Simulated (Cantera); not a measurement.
Source: NASA polynomial tables (part measured, part estimated), evaluated in Cantera. Values are per mole of reaction as written; species without (g) are pure solids or liquids, kept so even where they would boil at 1 bar.

H2(g) + Mg(OH)2 → 2 H2O(g) + Mg, with ΔH° = 441.0 kJ and ΔS° = 216.2 J/K at 300 K.

Problem. How far is the shortcut ΔG° ≈ ΔH°(300 K) − T·ΔS°(300 K) from the full temperature-dependent value at 648, 698, 748, 798, 848, 898, 948 K?

Solution. 
```csv
T (K),shortcut (kJ),full (kJ),difference (kJ),difference in log10 K,condensed phases
648,300.9,304.6,-3.7,0.30,"Mg(OH)2(s), Mg(s)"
698,290.1,294.9,-4.8,0.36,"Mg(OH)2(s), Mg(s)"
748,279.3,285.3,-6.0,0.42,"Mg(OH)2(s), Mg(s)"
798,268.5,275.8,-7.3,0.48,"Mg(OH)2(s), Mg(s)"
848,257.7,266.5,-8.8,0.54,"Mg(OH)2(s), Mg(s)"
898,246.9,257.2,-10.3,0.60,"Mg(OH)2(s), Mg(s)"
948,236.1,247.7,-11.7,0.64,"Mg(OH)2(s), Mg(l)"
```
The shortcut ignores heat capacities and the phase changes listed.
